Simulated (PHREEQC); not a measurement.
Part of a PHREEQC output (ion-association model, wateq4f.dat) (species under 1e-09 mol/kgw left out):

```
Initial solution 1.

-----------------------------Solution composition------------------------------

	Elements           Molality       Moles

	B                 6.000e-02   6.000e-02
	Na                3.000e-02   3.000e-02
	P                 6.300e-02   6.300e-02

----------------------------Description of solution----------------------------

                                       pH  =   2.367      Charge balance
                                       pe  =   4.000
                        Activity of water  =   0.997
                 Ionic strength (mol/kgw)  =   3.500e-02
                       Mass of water (kg)  =   1.000e+00
                 Total alkalinity (eq/kg)  =  -3.300e-02
                       Temperature (°C)  =  65.00
                  Electrical balance (eq)  =   1.201e-11
 Percent error, 100*(Cat-|An|)/(Cat+|An|)  =   0.00
                               Iterations  =  10
                                  Total H  = 1.113514e+02
                                  Total O  = 5.593822e+01

----------------------------Distribution of species----------------------------

                                               Log       Log       Log    mole V
   Species          Molality    Activity  Molality  Activity     Gamma  cm³/mol

   H+              5.001e-03   4.296e-03    -2.301    -2.367    -0.066      0.00
   H2O             5.551e+01   9.973e-01     1.744    -0.001     0.000     18.37
B             6.000e-02
   H3BO3           6.000e-02   6.049e-02    -1.222    -1.218     0.004     (0)
   H2BO3-          1.894e-08   1.542e-08    -7.723    -7.812    -0.089     (0)
Na            3.000e-02
   Na+             3.000e-02   2.496e-02    -1.523    -1.603    -0.080     (0)
   NaHPO4-         2.999e-08   2.511e-08    -7.523    -7.600    -0.077     (0)
P             6.300e-02
   H2PO4-          3.500e-02   2.930e-02    -1.456    -1.533    -0.077     (0)
   H3PO4           2.800e-02   2.823e-02    -1.553    -1.549     0.004     (0)
   HPO4-2          1.064e-06   5.160e-07    -5.973    -6.287    -0.314     (0)
   NaHPO4-         2.999e-08   2.511e-08    -7.523    -7.600    -0.077     (0)

------------------------------Saturation indices-------------------------------

  Phase               SI** log IAP   log K(338 K,   1 atm)

  H2(g)           -12.73    -16.04   -3.30  H2
  H2O(g)           -0.60     -0.00    0.60  H2O
  O2(g)           -45.85    -48.93   -3.08  O2

**For a gas, SI = log10(fugacity). Fugacity = pressure * phi / 1 atm.
  For ideal gases, phi = 1.
```

Task: What share of the P does its main species hold, and what mean charge does dissolved P carry?

Result: H2PO4- holds 56 % of the P; over all its species the charge per P is -0.56.

Precipitation was switched off in this run. Species that the database lacks are ignored. H3PO4, which wateq4f.dat lacks, is added to it with the constant of phreeqc.dat. Away from 25 °C the constants follow the database's enthalpies or fits; those with neither stay at their 25 °C values. Rows of some solids may be left out of the saturation table. The pe isn't typed and stays at its default of 4, so the indices of metals, sulfur and redox gases mean little. Solids whose constants lack an enthalpy keep their 25 °C log K in the table.
